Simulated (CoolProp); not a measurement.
The fluid at 293.15 K and 0.778 MPa flows at 0.076 m/s in a round tube of 100 mm bore and 0.25 µm roughness, fully developed (64/Re and Nu = 3.66 if laminar; Colebrook and Gnielinski if turbulent). The same conditions are run with several fluids, on thermodynamics alone (safety and materials aside).

Model: reference Helmholtz-energy equation of state of each fluid (n-nonane: Lemmon 2006; R152A: Outcalt 1996; R1234ze(E): Thol 2016; methanol: de Reuck 1993; c-C4F8 (RC318): Platzer 1990), in CoolProp. The equations of Platzer and Polt are older, rougher fits.

```
fluid           Reynolds number  Darcy friction factor  pressure drop (Pa/m)  heat-transfer coefficient (W/(m² K))  mass flow (kg/h)
--------------  ---------------  ---------------------  --------------------  ------------------------------------  ----------------
n-nonane                   7760                 0.0331                 0.686                                  96.5              1540
R152A                     40400                 0.0219                 0.578                                   193              1960
R1234ze(E)                44600                 0.0214                 0.731                                   170              2540
methanol                  10200                 0.0307                 0.702                                   164              1700
c-C4F8 (RC318)            29300                 0.0236                  1.04                                   134              3270
```

Transport values come from each fluid's own correlations; those of R152A, R1234ze(E), c-C4F8 (RC318) are estimates that may be off by 10 % or more.
